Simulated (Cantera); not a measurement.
## Fluorocarbon and chlorocarbon gases: CH₃Cl + Si + H₂

A closed system holds: 1 mol CH₃Cl, a varied amount of Si, 18 mol H₂, held at 45.0 Torr.

Cantera equilibrium calculation (NASA polynomials, part measured and part estimated; ideal gas, pure solids and liquids). Candidate condensed phases: C, C₆H₆, C₇H₈, C₈H₁₈, Si, SiC; 109 gas species. The tables' values for SiCl₃ are old estimates. Equilibrium is a limit: real reactors are often held back by kinetics, nucleation or transport.

Stable condensed phases:

```
T in K \ n(Si) in mol
          0.06 0.092  0.14  0.22  0.34  0.52   0.8
   2450      A     A     A     A     A     B     B
   2425      A     A     A     A     B     B     B
   2400      A     A     A     A     B     B     B
   2375      A     A     A     B     B     B     B
   2350      A     A     B     B     B     B     B
   2325      A     A     B     B     B     B     B
   2300      A     B     B     B     B     B     B
   2275      A     B     B     B     B     B     B
   2250      B     B     B     B     B     B     B
   2225      B     B     B     B     B     B     B
   2200      B     B     B     B     B     B     B
   2175      B     B     B     B     B     B     B
   2150      B     B     B     B     B     B     B
   2125      B     B     B     B     B     B     B
```

A: C; B: C + SiC.
